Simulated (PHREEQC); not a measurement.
Model water analysis in mg/L, 25 °C, pH 2.57, pe 12.1:

| constituent | mg/L |
|---|---|
| Na | 95.3 |
| K | 2.93 |
| Ca | 125 |
| Mg | 47.9 |
| Cl | 30.5 |
| S(6) as SO4 | 1140 |
| Zn | 0.113 |
| Al | 53.7 |
| Ni | 3.63 |
| O(0) (dissolved oxygen) | 0.102 |
| Sr | 0.292 |
| Br | 1.32 |

Valence states are taken as typed.

Equilibrium calculation in PHREEQC: ion-association model, wateq4f.dat.

```csv
quantity,before,after
ionic strength (mol/kgw),0.0285,0.0944
SO4-2 (mol/kgw),0.00719,0.0255
Ca+2 (mol/kgw),0.00220,0.00711
AlSO4+ (mol/kgw),0.00147,0.00554
HSO4- (mol/kgw),0.00118,0.00324
SI of Gypsum (CaSO4:2H2O),-0.76,+0.02
SI of Celestite (SrSO4),-1.67,-0.89
```

Question: Which change was made?
A) temperature from 25 to 85 °C at the same typed pH
B) K from 2.93 to 8.79 mg/L
C) all concentrations times 4 at the same typed pH

Answer: C, all concentrations times 4 at the same typed pH

No solid was allowed to form.
